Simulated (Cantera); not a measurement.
An adiabatic, constant-pressure homogeneous reactor starts with 9.51 % C2H4, 19.0 % O2, 71.5 % N2, at 1625 K and 750 Torr.

Cantera simulation using GRI-Mech 3.0 (53 species, 325 reactions); the numbers are that mechanism's predictions, not measurements. GRI-Mech 3.0 was tuned for natural gas; its chemistry of ethylene as a main component is partial and can be far from experiment.

One state of this run: T (K) = 2902; x C2H4 = <1e-12; x O2 = 0.00401; x H2O2 = 9.19e-8; x CH2O = 2.63e-9; x CH2 = 1.12e-12; x CH2CO = <1e-12; x C2H2 = <1e-12. x: mole fraction; the columns are a selection and need not sum to one.

Question: Which value of t (s) does it belong to?
(A) 5.73e-6
(B) 1.64e-5
(C) 4.70e-5
(D) 0.213

Answer: D, 0.213
